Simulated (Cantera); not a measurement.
Cantera with NASA thermochemical tables; ideal gases at 1 bar, condensed phases pure. Values are per mole of reaction as written; species without (g) are pure solids or liquids, kept so even where they would boil at 1 bar. VO: taken at fixed stoichiometry.

4 VO2(g) + 2 OH(g) ⇌ H2(g) + 2 V2O5

```tsv
T (K)	ΔH° (kJ)	ΔS° (J/K)	ΔG° (kJ)	log10 K	condensed phases
648	?	?	?	?	V2O5(s)
848	?	?	?	?	V2O5(s)
1048	-2045.5	-782.0	-1225.9	61.10	V2O5(l)
1248	?	?	?	?	V2O5(l)
1448	?	?	?	?	V2O5(l)
```

Task: Complete the blanks.

Result: 
- 648, ΔH° (kJ): -2219.2
- 648, ΔS° (J/K): -972.0
- 648, ΔG° (kJ): -1589.4
- 648, log10 K: 128.11
- 848, ΔH° (kJ): -2198.4
- 848, ΔS° (J/K): -944.0
- 848, ΔG° (kJ): -1397.9
- 848, log10 K: 86.10
- 1248, ΔH° (kJ): -2020.5
- 1248, ΔS° (J/K): -760.2
- 1248, ΔG° (kJ): -1071.8
- 1248, log10 K: 44.86
- 1448, ΔH° (kJ): -1996.2
- 1448, ΔS° (J/K): -742.1
- 1448, ΔG° (kJ): -921.6
- 1448, log10 K: 33.24
